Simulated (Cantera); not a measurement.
A closed system holds: 1 mol Al, 5.6 mol NH3, 0.68 mol CO, equilibrated at 1177 °C and 0.825 Torr.

Equilibrium computed with Cantera from the NASA thermochemical tables; the gas is ideal and each condensed phase is pure. Candidate condensed phases: Al, AlN, Al2O3, C, C6H6, C7H8, C8H18, H2O; 148 gas species. Mutual solubility and eutectic melting of coexisting phases are not modelled. Kinetics and transport are ignored.

Base state: H2 0.738, N2 0.202, CO 0.0597, H 0.000245, HCN 4.03e-5 (mole fractions); condensed: AlN(s) + Al2O3(s).

Question: What changes in the equilibrium state with this change: temperature from 1177 °C to 527 °C?

Answer: 
```json
[
 {"species": "H2", "before": "0.738", "after": "0.768"},
 {"species": "N2", "before": "0.202", "after": "0.231"},
 {"species": "CH4", "before": "2.82e-7", "after": "0.000871"},
 {"species": "CO", "before": "0.0597", "after": "6.97e-8"},
 {"species": "H", "before": "0.000245", "after": "<1e-9"},
 {"species": "HCN", "before": "4.03e-5", "after": "3.95e-8"},
 {"species": "AlN(s), mol", "before": "1.000", "after": "0.547"},
 {"species": "Al2O3(s), mol", "before": "0.000153", "after": "0.227"},
 {"species": "C(graphite), mol", "before": "0", "after": "0.670"}
]
```
